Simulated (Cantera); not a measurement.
A Cantera script and what it prints.

```python
import numpy as np
import cantera as ct

gas_names = [...]  # 109 gases of nasa_gas.yaml made of C, Cl, H, Si
cond_names = """
    C(gr) C6H6(L) C7H8(L) C8H18(L),n-octa Si(cr) Si(L) SiC(b)
""".split()


# ... load() reads the species with a 1 bar reference pressure and builds the phases ...
atoms = {
    'CH3SiCl3': {'C': 1, 'H': 3, 'Si': 1, 'CL': 3},
    'C2H4': {'C': 2, 'H': 4},
    'H2': {'H': 2},
}
top_T = {'C(gr)': 4500, 'SiC(b)': 3050}  # K; cautious upper limits of use, not melting points


# ... equilibrate(T, P, feed) seeds the gas with the atoms and calls Mixture.equilibrate('TP', solver="gibbs", rtol=1e-10, max_steps=50000) ...
results = []
P = 15000  # Pa
for T in [1025, 1175, 1325, 1475, 1625, 1775, 1925, 2075, 2225, 2375]:
    for m in [3.3, 5.5, 9.3, 16, 27, 45, 77, 130, 220, 370]:
        feed = {'CH3SiCl3': 1, 'C2H4': 0.52, 'H2': m}  # mol
        mix = equilibrate(T, P, feed)
        results.append((T, P, feed, dict(zip(mix.species_names, mix.species_moles))))

for T, P, feed, n in results:
    print(f"{T:7g} {feed['H2']:10.4g}  " + (" + ".join(c for c in cond_names if n.get(c, 0) > 1e-12) or "gas only"))
```

Result:

```
   1025        3.3  C(gr) + SiC(b)
   1025        5.5  C(gr) + SiC(b)
   1025        9.3  C(gr) + SiC(b)
   1025         16  C(gr) + SiC(b)
   1025         27  C(gr) + SiC(b)
   1025         45  C(gr) + SiC(b)
   1025         77  C(gr) + SiC(b)
   1025        130  SiC(b)
   1025        220  SiC(b)
   1025        370  SiC(b)
   1175        3.3  C(gr) + SiC(b)
   1175        5.5  C(gr) + SiC(b)
   1175        9.3  C(gr) + SiC(b)
   1175         16  C(gr) + SiC(b)
   1175         27  C(gr) + SiC(b)
   1175         45  C(gr) + SiC(b)
   1175         77  C(gr) + SiC(b)
   1175        130  C(gr) + SiC(b)
   1175        220  C(gr) + SiC(b)
   1175        370  SiC(b)
   1325        3.3  C(gr) + SiC(b)
   1325        5.5  C(gr) + SiC(b)
   1325        9.3  C(gr) + SiC(b)
   1325         16  C(gr) + SiC(b)
   1325         27  C(gr) + SiC(b)
   1325         45  C(gr) + SiC(b)
   1325         77  C(gr) + SiC(b)
   1325        130  C(gr) + SiC(b)
   1325        220  C(gr) + SiC(b)
   1325        370  C(gr) + SiC(b)
   1475        3.3  C(gr) + SiC(b)
   1475        5.5  C(gr) + SiC(b)
   1475        9.3  C(gr) + SiC(b)
   1475         16  C(gr) + SiC(b)
   1475         27  C(gr) + SiC(b)
   1475         45  C(gr) + SiC(b)
   1475         77  C(gr) + SiC(b)
   1475        130  C(gr) + SiC(b)
   1475        220  C(gr) + SiC(b)
   1475        370  C(gr) + SiC(b)
   1625        3.3  C(gr) + SiC(b)
   1625        5.5  C(gr) + SiC(b)
   1625        9.3  C(gr) + SiC(b)
   1625         16  C(gr) + SiC(b)
   1625         27  C(gr) + SiC(b)
   1625         45  C(gr) + SiC(b)
   1625         77  C(gr) + SiC(b)
   1625        130  C(gr) + SiC(b)
   1625        220  C(gr) + SiC(b)
   1625        370  C(gr) + SiC(b)
   1775        3.3  C(gr) + SiC(b)
   1775        5.5  C(gr) + SiC(b)
   1775        9.3  C(gr) + SiC(b)
   1775         16  C(gr) + SiC(b)
   1775         27  C(gr) + SiC(b)
   1775         45  C(gr) + SiC(b)
   1775         77  C(gr) + SiC(b)
   1775        130  C(gr) + SiC(b)
   1775        220  C(gr) + SiC(b)
   1775        370  C(gr) + SiC(b)
   1925        3.3  C(gr) + SiC(b)
   1925        5.5  C(gr) + SiC(b)
   1925        9.3  C(gr) + SiC(b)
   1925         16  C(gr) + SiC(b)
   1925         27  C(gr) + SiC(b)
   1925         45  C(gr) + SiC(b)
   1925         77  C(gr) + SiC(b)
   1925        130  C(gr) + SiC(b)
   1925        220  C(gr) + SiC(b)
   1925        370  C(gr) + SiC(b)
   2075        3.3  C(gr) + SiC(b)
   2075        5.5  C(gr) + SiC(b)
   2075        9.3  C(gr) + SiC(b)
   2075         16  C(gr) + SiC(b)
   2075         27  C(gr) + SiC(b)
   2075         45  C(gr) + SiC(b)
   2075         77  C(gr) + SiC(b)
   2075        130  C(gr) + SiC(b)
   2075        220  C(gr) + SiC(b)
   2075        370  C(gr) + SiC(b)
   2225        3.3  C(gr) + SiC(b)
   2225        5.5  C(gr) + SiC(b)
   2225        9.3  C(gr) + SiC(b)
   2225         16  C(gr) + SiC(b)
   2225         27  C(gr) + SiC(b)
   2225         45  C(gr) + SiC(b)
   2225         77  C(gr) + SiC(b)
   2225        130  C(gr) + SiC(b)
   2225        220  SiC(b)
   2225        370  SiC(b)
   2375        3.3  C(gr) + SiC(b)
   2375        5.5  C(gr) + SiC(b)
   2375        9.3  C(gr) + SiC(b)
   2375         16  C(gr) + SiC(b)
   2375         27  C(gr) + SiC(b)
   2375         45  C(gr) + SiC(b)
   2375         77  C(gr) + SiC(b)
   2375        130  SiC(b)
   2375        220  SiC(b)
   2375        370  gas only
```

Equilibrium computed with Cantera from the NASA thermochemical tables; the gas is ideal and each condensed phase is pure. The feed counts by its element totals alone. The tables' values for SiCl3 are old estimates.
